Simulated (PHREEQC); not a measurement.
**Spent oxide etchant: speciation**

Consider water at 25 °C with 0.00068 mol/kgw NH4HF2, 2e-06 mol/kgw (NH4)2SiF6, 6.4e-06 mol/kgw H3AsO4 and 6.5e-07 mol/kgw HCl. It is in equilibrium with CO2 at log p = -3.4 (atm). Otherwise closed; pH follows from the charge balance.

Equilibrium calculation in PHREEQC: ion-association model, wateq4f.dat.

Precipitation was switched off in this run.

**Question.** What pH, ionic strength does the model give?

**Answer.** pH 3.55; ionic strength 0.000978 mol/kgw.

**Question.** In which forms is F present?

**Answer.** F- 71 %, HF 29 % of the F.

SiF6-2 is the database's only silicon fluoride.
